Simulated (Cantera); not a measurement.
Input (Python, Cantera) and output of one run.

```python
import numpy as np
import cantera as ct

gas_names = """
    F CL2 F2
""".split()
cond_names = """
    SrF2(s) SrF2(L) Sr(a) Sr(b) Sr(L) SrCL2(a) SrCL2(b) SrCL2(L)
""".split()


def load(file, names, dense=False):
    # The tables refer to 1 bar. Condensed volumes are neglected.
    table = {s.name: s for s in ct.Species.list_from_file(file)}
    out = []
    for n in names:
        d = dict(table[n].input_data)
        d["thermo"] = dict(d["thermo"], **{"reference-pressure": 1e5})
        if dense:
            d["equation-of-state"] = {"model": "constant-volume", "density": "1e6 g/cm^3"}
        out.append(ct.Species.from_dict(d))
    return out


species = {s.name: s for s in load("nasa_gas.yaml", gas_names) + load("nasa_condensed.yaml", cond_names)}
# Each term lists the table entries of one substance; the one whose range holds T is used.
reactions = {
    'SrF2 = Sr + 2 F(g)':
        [(-1, ['SrF2(s)', 'SrF2(L)']), (1, ['Sr(a)', 'Sr(b)', 'Sr(L)']), (2, ['F'])],
    'SrF2 + Cl2(g) = SrCl2 + F2(g)':
        [(-1, ['SrF2(s)', 'SrF2(L)']), (-1, ['CL2']), (1, ['SrCL2(a)', 'SrCL2(b)', 'SrCL2(L)']), (1, ['F2'])],
}


def pick(names, T):
    return next(species[n] for n in names if species[n].thermo.min_temp <= T <= species[n].thermo.max_temp)


results = []
for label, terms in reactions.items():
    print(label)
    print("     T/K   dH/kJ  dS/(J/K)   dG/kJ   log10 K")
    for T in [300, 1900, 1950, 2000, 2050, 2100, 2150, 2200]:
        used = [(nu, pick(names, T)) for nu, names in terms]
        dH = sum(nu * s.thermo.h(T) for nu, s in used) / 1e6
        dS = sum(nu * s.thermo.s(T) for nu, s in used) / 1e3
        dG = dH - T * dS / 1e3
        logK = -dG * 1e6 / (ct.gas_constant * T * np.log(10))
        results.append((label, T, dH, dS, dG, logK, [s.name for _, s in used]))
        print(f"{T:8g} {dH:8.1f} {dS:8.1f} {dG:8.1f} {logK:8.2f}")
```

Output:

```
SrF2 = Sr + 2 F(g)
     T/K   dH/kJ  dS/(J/K)   dG/kJ   log10 K
     300   1376.2    290.1   1289.1  -224.45
    1900   1319.1    254.7    835.2   -22.96
    1950   1318.1    254.1    822.5   -22.03
    2000   1317.0    253.6    809.8   -21.15
    2050   1316.0    253.1    797.1   -20.31
    2100   1315.0    252.6    784.5   -19.51
    2150   1314.0    252.2    771.9   -18.75
    2200   1313.0    251.7    759.3   -18.03
SrF2 + Cl2(g) = SrCl2 + F2(g)
     T/K   dH/kJ  dS/(J/K)   dG/kJ   log10 K
     300    388.5     12.2    384.9   -67.01
    1900    380.0     19.5    342.9    -9.43
    1950    380.3     19.7    341.9    -9.16
    2000    380.6     19.8    340.9    -8.90
    2050    380.9     20.0    339.9    -8.66
    2100    381.1     20.1    338.9    -8.43
    2150    381.4     20.2    337.9    -8.21
    2200    381.7     20.4    336.9    -8.00
```

Source: NASA polynomial tables (part measured, part estimated), evaluated in Cantera. Condensed species are held in their standard states even where they would react or evaporate.
